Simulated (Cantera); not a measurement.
Input (Python, Cantera):

```python
import numpy as np
import cantera as ct

gas = ct.Solution("gri30.yaml")
gas.TPX = 1275, 500000, {'C2H6': 0.015, 'O2': 0.02, 'N2': 1}
reactor = ct.IdealGasConstPressureReactor(gas, energy="off", clone=False)
net = ct.ReactorNet([reactor])
net.rtol, net.atol = 1e-08, 1e-18
show = ['C2H6', 'O2', 'NO', 'O', 'H2O']
times = np.geomspace(1e-06, 30, 10)

steps = ct.SolutionArray(gas, extra=["t"])
rows = []
print(f"{'t/s':>10s}{'T/K':>9s}{'P/Pa':>11s}" + "".join(f"{s:>11s}" for s in show))
for t in times:
    while net.time < t:
        t_next = net.step()
        steps.append(gas.state, t=t_next)
    rows.append([np.interp(t, steps.t, y) for y in (steps.T, steps.P, *steps(*show).X.T)])
    print(f"{t:10.3e}{rows[-1][0]:9.1f}{rows[-1][1]:11.4g}" + "".join(f"{x:11.3e}" for x in rows[-1][2:]))
rate = np.gradient(steps.T, steps.t)
print("integrator steps:", len(steps.t))
if steps.T.max() > steps.T[0] + 200:
    print(f"time of steepest temperature rise: {steps.t[rate.argmax()]:.4e} s")
gas.TPX = 1275, 500000, {'C2H6': 0.015, 'O2': 0.02, 'N2': 1}
gas.equilibrate("TP")
print(f"equilibrium (TP): T = {gas.T:.1f} K  " + "  ".join(f"{s} {gas[s].X[0]:.3e}" for s in show))
```

Result:

```
       t/s      T/K       P/Pa       C2H6         O2         NO          O        H2O
 1.000e-06   1275.0      5e+05  1.449e-02  1.932e-02  7.398e-21  2.313e-11  1.654e-10
 6.773e-06   1275.0      5e+05  1.449e-02  1.932e-02  1.290e-18  4.550e-10  1.716e-08
 4.588e-05   1275.0      5e+05  1.447e-02  1.932e-02  9.470e-16  8.620e-09  2.945e-06
 3.107e-04   1275.0      5e+05  1.253e-02  1.875e-02  1.925e-12  1.608e-07  7.026e-04
 2.105e-03   1275.0      5e+05  2.233e-04  3.378e-03  2.393e-09  2.290e-07  1.458e-02
 1.425e-02   1275.0      5e+05  4.316e-05  5.064e-04  1.359e-09  6.890e-09  1.646e-02
 9.655e-02   1275.0      5e+05  9.658e-06  7.523e-05  9.173e-10  1.913e-10  1.663e-02
 6.539e-01   1275.0      5e+05  3.014e-06  4.873e-06  6.363e-10  3.500e-12  1.652e-02
 4.429e+00   1275.0      5e+05  2.481e-06  2.052e-10  1.370e-10  8.285e-16  1.601e-02
 3.000e+01   1275.0      5e+05  2.541e-06  1.269e-16  5.710e-13  6.062e-16  1.391e-02
integrator steps: 2221
equilibrium (TP): T = 1275.0 K  C2H6 6.766e-15  O2 2.101e-17  NO 3.664e-12  O 2.304e-16  H2O 6.517e-03
```

Detailed kinetics in Cantera: GRI-Mech 3.0 (53 species, 325 reactions). The temperature is held fixed by assumption; the heat of reaction is taken as removed at once.
